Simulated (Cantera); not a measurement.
A Cantera script and what it prints.

```python
import numpy as np
import cantera as ct

gas_names = """
    F FO FO2 F2 F2O FS2F,fluorodisu H HF HOF HO2 HSO3F H2 H2F2 H2O H2O2 H2S H2SO4 H3F3 H4F4 H5F5 H6F6
    H7F7 O OH O2 O3 S SF SF2 SF3 SF4 SF5 SF6 SH SO SOF2 SO2 SO2F2 SO3 S2 S2F2,thiothiony S2O S8
""".split()
cond_names = """
    H2O(s) H2O(L) H2SO4(L) S(cr1) S(cr2) S(L)
""".split()


# ... load() reads the species with a 1 bar reference pressure and builds the phases ...
atoms = {
    'HF': {'H': 1, 'F': 1},
    'SO2': {'S': 1, 'O': 2},
    'O2': {'O': 2},
}
top_T = {}  # K; cautious upper limits of use, not melting points


# ... equilibrate(T, P, feed) seeds the gas with the atoms and calls Mixture.equilibrate('TP', solver="vcs", rtol=1e-11, max_steps=5000) ...
results = []
feed = {'HF': 1, 'SO2': 0.046, 'O2': 2.3}  # mol
P = 230  # Pa
for T in [1175, 1275, 1375, 1475, 1575, 1675, 1775, 1875, 1975, 2075, 2175, 2275, 2375]:
    mix = equilibrate(T, P, feed)
    results.append((T, P, feed, dict(zip(mix.species_names, mix.species_moles))))

top = {s: max(r[3][s] / sum(r[3][g] for g in gas_names) for r in results) for s in gas_names}
cols = sorted((s for s in top if top[s] > 1e-05), key=lambda s: -top[s])[:6]
seen = [c for c in cond_names if any(r[3].get(c, 0) > 1e-12 for r in results)]
print("log10 of partial pressures in bar; condensed amounts in mol")
print(f"{'T/K':>10s}" + "".join(f"{s[:9]:>10s}" for s in cols + seen))
for T, P, feed, n in results:
    ng = sum(n[g] for g in gas_names)
    print(f"{T:10.4g}" + "".join(f"{np.log10(max(n[s] / ng * P / 1e5, 1e-99)):10.3f}" for s in cols)
          + "".join(f"{n.get(c, 0):10.4g}" for c in seen))
```

Result:

```
log10 of partial pressures in bar; condensed amounts in mol
       T/K        O2        HF         O       SO2         F        OH
      1175    -2.801    -3.163    -9.236    -4.505    -8.379    -9.898
      1275    -2.801    -3.163    -8.353    -4.503    -7.736    -9.158
      1375    -2.801    -3.163    -7.597    -4.501    -7.263    -8.449
      1475    -2.801    -3.163    -6.943    -4.501    -6.854    -7.835
      1575    -2.801    -3.163    -6.371    -4.501    -6.494    -7.302
      1675    -2.801    -3.163    -5.867    -4.501    -6.173    -6.836
      1775    -2.802    -3.164    -5.420    -4.501    -5.883    -6.426
      1875    -2.804    -3.165    -5.021    -4.502    -5.620    -6.066
      1975    -2.807    -3.168    -4.662    -4.504    -5.379    -5.748
      2075    -2.813    -3.172    -4.340    -4.508    -5.157    -5.470
      2175    -2.824    -3.180    -4.050    -4.517    -4.949    -5.228
      2275    -2.844    -3.192    -3.790    -4.533    -4.756    -5.022
      2375    -2.876    -3.211    -3.559    -4.561    -4.574    -4.853
```

These are equilibrium values from Cantera (NASA tables, ideal gas, pure condensed phases), not measurements of a reactor.
